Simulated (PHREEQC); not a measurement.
Predominance of As at 10 °C: total As 2e-08 mol/kgw, in an inert sodium salt; pH is set by adding NaOH or an inert acid, and the ionic strength runs from 0.10 to 0.23 mol/kgw over the map. No CO2 enters from the air. The second axis is pe, inside the stability field of water, with full redox equilibrium. Only these solids could form: Arsenolite, As_native.  Each point names the form that holds most of the As.

Equilibrium calculation in PHREEQC: ion-association model, wateq4f.dat.

### Question
Which form predominates at each of these points? (1) pH 3, pe 3 (Eh 0.17 V); (2) pH 10, pe -3 (Eh -0.17 V); (3) pH 4, pe 11 (Eh 0.62 V); (4) pH 10, pe 3 (Eh 0.17 V); (5) pH 13, pe 2 (Eh 0.11 V); (6) pH 1, pe 12 (Eh 0.67 V).

### Answer
(1) H3AsO3 (aq); (2) HAsO4-2; (3) H2AsO4-; (4) HAsO4-2; (5) AsO4-3; (6) H3AsO4 (aq).

Phases and species missing from the database can't appear, and slow reactions may keep a real system off this map. At this temperature some constants are extrapolated from 25 °C, and those without enthalpy data are left unchanged.
